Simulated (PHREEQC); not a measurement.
Synthetic water in mg/kgw, 25 °C, pH 2.83, pe 12:

```csv
constituent,mg/kgw
Na,21.6
K,11.8
Ca,11.8
Mg,42.1
Cl,9.1
S(6) as SO4,401
Ba,2.75
Al,4.61
Zn,0.429
Fe(3),0.47
```

Valence states are taken as typed.

All values are PHREEQC results (ion-association model, wateq4f.dat), not measurements.

Each row changes one thing in this solution. This is a speciation only: nothing precipitates in the calculation.

```tsv
case	ionic strength (mol/kgw)	SO4-2 (mol/kgw)	Mg+2 (mol/kgw)	MgSO4 (mol/kgw)	HSO4- (mol/kgw)	Ca+2 (mol/kgw)	SI of Gypsum (CaSO4:2H2O)	SI of Jarosite-K (KFe3(SO4)2(OH)6)
as made	0.0115	0.00319	0.00131	0.000420	0.000333	0.000231	-1.92	-2.67
all concentrations times 4 at the same typed pH	0.0378	0.0115	0.00409	0.00282	0.000984	0.000745	(withheld)	(withheld)
temperature from 25 to 70 °C at the same typed pH	(withheld)	0.00245	(withheld)	0.000693	0.000789	0.000226	-1.94	-1.86
```

Question: Complete the blanks.

Answer: 
- all concentrations times 4 at the same typed pH, SI of Gypsum (CaSO4:2H2O): -1.08
- all concentrations times 4 at the same typed pH, SI of Jarosite-K (KFe3(SO4)2(OH)6): -0.71
- temperature from 25 to 70 °C at the same typed pH, ionic strength (mol/kgw): 0.00966
- temperature from 25 to 70 °C at the same typed pH, Mg+2 (mol/kgw): 0.00104

Some of these states are supersaturated (in Barite, Hematite (slow to form), for instance). At this temperature some constants are extrapolated from 25 °C, and those without enthalpy data are left unchanged.
